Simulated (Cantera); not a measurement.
## Gas-phase reforming

An isothermal, constant-pressure homogeneous reactor starts with CH₄ : H₂O : H₂ = 1 : 0.52 : 0.56 (molar parts), at 1450 K and 750 Torr.

Computed with Cantera and GRI-Mech 3.0 (53 species, 325 reactions). GRI-Mech 3.0 stops at C3 and has no aromatics, soot or wall deposition, so with more carbon than oxygen in the feed, carbon stays in small species such as C2H2 where larger ones or solid carbon would form.

```
t (s)     x CH₄  x H₂O   x H₂     x O      x OH   x CH₂CO  x H₂O₂
--------  -----  -----  -----  ------  --------  --------  ------
4.00e-6   0.481  0.250  0.269  <1e-12  6.95e-10    <1e-12  <1e-12
1.10e-5   0.481  0.250  0.269  <1e-12   1.73e-9    <1e-12  <1e-12
3.01e-5   0.481  0.250  0.269  <1e-12   4.56e-9    <1e-12  <1e-12
8.26e-5   0.481  0.250  0.269  <1e-12   1.20e-8    <1e-12  <1e-12
0.000227  0.481  0.250  0.269  <1e-12   2.68e-8    <1e-12  <1e-12
0.000622  0.481  0.250  0.269  <1e-12   3.79e-8    <1e-12  <1e-12
0.00171   0.480  0.250  0.269  <1e-12   4.39e-8  3.51e-12  <1e-12
0.00469   0.480  0.250  0.270  <1e-12   5.22e-8  2.21e-10  <1e-12
0.0129    0.477  0.250  0.272  <1e-12   5.73e-8   9.56e-9  <1e-12
0.0353    0.470  0.249  0.277  <1e-12   5.76e-8   1.57e-7  <1e-12
0.0968    0.452  0.246  0.292  <1e-12   5.70e-8   9.99e-7  <1e-12
0.266     0.407  0.238  0.328  <1e-12   5.55e-8   3.18e-6  <1e-12
0.729     0.322  0.224  0.398  <1e-12   5.40e-8   6.45e-6  <1e-12
2.00      0.216  0.204  0.487  <1e-12   5.62e-8   9.26e-6  <1e-12
```
x: mole fraction; the columns are a selection and need not sum to one.

Equilibrium at this temperature and pressure: CH₄ 0.108, H₂O 4.29e-6, H₂ 0.711, O <1e-12, OH 1.16e-12, CH₂CO 3.04e-7, H₂O₂ <1e-12 (gas phase only).
